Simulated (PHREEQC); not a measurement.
Part of a PHREEQC output (ion-association model, phreeqc.dat) (species under 1e-09 mol/kgw left out):

```
Initial solution 1.

-----------------------------Solution composition------------------------------

	Elements           Molality       Moles

	F                 2.958e-01   2.958e-01
	N(-3)             2.380e-02   2.380e-02
	S(6)              3.600e-02   3.600e-02
	Si                9.100e-03   9.100e-03

----------------------------Description of solution----------------------------

                                       pH  =   1.357      Charge balance
                                       pe  =   4.000
    Specific Conductance (µS/cm,  20°C)  = 17303
                        Density (g/cm³)  =   1.00344
                               Volume (L)  =   1.00661
                        Activity of water  =   0.994
                 Ionic strength (mol/kgw)  =   9.687e-02
                       Mass of water (kg)  =   1.000e+00
                 Total alkalinity (eq/kg)  =  -3.440e-01
                       Temperature (°C)  =  20.00
                  Electrical balance (eq)  =   8.632e-13
 Percent error, 100*(Cat-|An|)/(Cat+|An|)  =   0.00
                               Iterations  =  11
                                  Total H  = 1.114152e+02
                                  Total O  = 5.565022e+01

----------------------------Distribution of species----------------------------

                                               Log       Log       Log    mole V
   Species          Molality    Activity  Molality  Activity     Gamma  cm³/mol

   H+              5.309e-02   4.395e-02    -1.275    -1.357    -0.082      0.00
   H2O             5.551e+01   9.939e-01     1.744    -0.003     0.000     18.05
F             2.958e-01
   HF              2.277e-01   2.329e-01    -0.643    -0.633     0.010     12.26
   SiF6-2          9.100e-03   3.484e-03    -2.041    -2.458    -0.417     43.24
   F-              5.044e-03   3.862e-03    -2.297    -2.413    -0.116     -1.13
   HF2-            4.217e-03   3.309e-03    -2.375    -2.480    -0.105     22.06
N(-3)         2.380e-02
   NH4+            2.252e-02   1.687e-02    -1.647    -1.773    -0.125     18.00
   NH4SO4-         1.278e-03   1.002e-03    -2.894    -2.999    -0.105     36.55
S(6)          3.600e-02
   HSO4-           2.257e-02   1.771e-02    -1.646    -1.752    -0.105     40.15
   SO4-2           1.215e-02   4.611e-03    -1.915    -2.336    -0.421     14.81
   NH4SO4-         1.278e-03   1.002e-03    -2.894    -2.999    -0.105     36.55
Si            9.100e-03
   SiF6-2          9.100e-03   3.484e-03    -2.041    -2.458    -0.417     43.24

------------------------------Saturation indices-------------------------------

  Phase               SI** log IAP   log K(293 K,   1 atm)

  Chalcedony       -9.33    -12.94   -3.61  SiO2
  H2(g)           -10.75    -13.84   -3.09  H2
  H2O(g)           -1.64     -0.00    1.63  H2O
  NH3(g)          -11.72     -9.82    1.90  NH3
  O2(g)           -63.49    -66.34   -2.85  O2
  Quartz           -8.88    -12.94   -4.06  SiO2
  SiO2(a)         -10.19    -12.94   -2.75  SiO2

**For a gas, SI = log10(fugacity). Fugacity = pressure * phi / 1 atm.
  For ideal gases, phi = 1.
```

What share of the S does its main species hold, and what mean charge does dissolved S carry?

HSO4- holds 63 % of the S; over all its species the charge per S is -1.34.

Precipitation was switched off in this run. SiF6-2 is the database's only silicon fluoride. Rows of some solids may be left out of the saturation table. The pe isn't typed and stays at its default of 4, so the indices of metals, sulfur and redox gases mean little. The printed conductance leaves out ions that have no diffusion coefficient in the database.
